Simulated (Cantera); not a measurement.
Charge: 1 mol CHF₃, equilibrated at 1225 °C and 4.40 Pa.

Cantera equilibrium calculation (NASA polynomials, part measured and part estimated; ideal gas, pure solids and liquids). Candidate condensed phases: C, C₆H₆, C₇H₈, C₈H₁₈; 95 gas species. Gases not in the tables: C₂F₆ and larger saturated fluorocarbons. Kinetics and transport are ignored.

Base state: HF 0.664, CF₄ 0.329, CF₂ 0.00359, F 0.00267, CF₃ 0.000163 (mole fractions); condensed: C(graphite).

Question: What changes in the equilibrium state with this change: pressure from 4.40 Pa to 0.500 bar?

Answer: 
```csv
species,before,after
HF,0.664,0.667
CF₄,0.329,0.333
CF₂,0.00359,3.39e-5
F,0.00267,2.44e-6
CHF₃,1.11e-7,1.19e-5
CF₃,0.000163,1.60e-5
"C(graphite), mol",0.498,0.500
```
